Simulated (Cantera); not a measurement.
Charge: 1 mol CH₃SiH₃, a varied amount of H₂, 0.036 mol C₂H₂, at 0.100 bar.

Method: chemical equilibrium by Gibbs-energy minimisation in Cantera with the NASA 1993 tables (ideal gas, pure condensed phases). Candidate condensed phases: C, C₆H₆, C₇H₈, C₈H₁₈, Si, SiC; 87 gas species. The feed counts by its element totals alone. The numbers say what is thermodynamically allowed, not how fast it happens.

Stable condensed phases, one row left out:

```
T in K \ n(H₂) in mol
           1 1.4   2 2.8 3.9 5.4 7.4  10  14  20  28
   2575    A   A   A   A   A   A   A   A   A   B   B
   2525    A   A   A   A   A   A   C   C   C   C   C
   2500    A   A   A   A   A   C   C   C   C   C   C
   2475    A   A   A   A   A   C   C   C   C   C   C
   2450    A   A   A   A   A   C   C   C   C   C   C
   2425    A   A   A   A   A   C   C   C   C   C   C
   2400    A   A   A   A   A   C   C   C   C   C   C
   2375    A   A   A   A   A   C   C   C   C   C   C
   2350    A   A   A   A   A   A   C   C   C   C   C
   2325    A   A   A   A   A   A   C   C   C   C   C
```

A: C + SiC; B: gas only; C: SiC.

Task: Give the row for 2550 K.

Result: 1: C + SiC; 1.4: C + SiC; 2: C + SiC; 2.8: C + SiC; 3.9: C + SiC; 5.4: C + SiC; 7.4: C + SiC; 10: SiC; 14: SiC; 20: SiC; 28: gas only.
